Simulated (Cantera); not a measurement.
# Thermodynamics of carbothermic reduction, feed CuO + CO + N2 + C

Charge: 1 mol CuO, 9.5 mol CO, a varied amount of N2, 0.45 mol C, at 0.100 bar.

These are equilibrium values from Cantera (NASA tables, ideal gas, pure condensed phases), not measurements of a reactor. Candidate condensed phases: C, Cu, CuO, Cu2O; 27 gas species. Rates play no part.

Stable condensed phases:

```
T in K \ n(N2) in mol
          0.3 0.37 0.48  0.6 0.76 0.97  1.2  1.6    2  2.5  3.2    4  5.1
   2325     A    A    A    A    A    A    A    A    A    A    A    A    A
   2300     A    A    A    A    A    A    A    A    A    A    A    A    A
   2275     A    A    A    A    A    A    A    A    A    A    A    A    A
   2250     A    A    A    A    A    A    A    A    A    A    A    A    A
   2225     A    A    A    A    A    A    A    A    A    A    A    A    A
   2200     A    A    A    A    A    A    A    A    A    A    A    A    A
   2175     A    A    A    A    A    A    A    A    A    A    A    A    A
   2150     A    A    A    A    A    A    A    A    A    A    A    A    A
   2125     A    A    A    A    A    A    A    A    A    A    A    A    A
   2100     A    A    A    A    A    A    A    A    A    A    A    A    A
   2075     B    B    B    B    B    A    A    A    A    A    A    A    A
   2050     B    B    B    B    B    B    B    B    B    B    B    A    A
```

A: gas only; B: Cu.
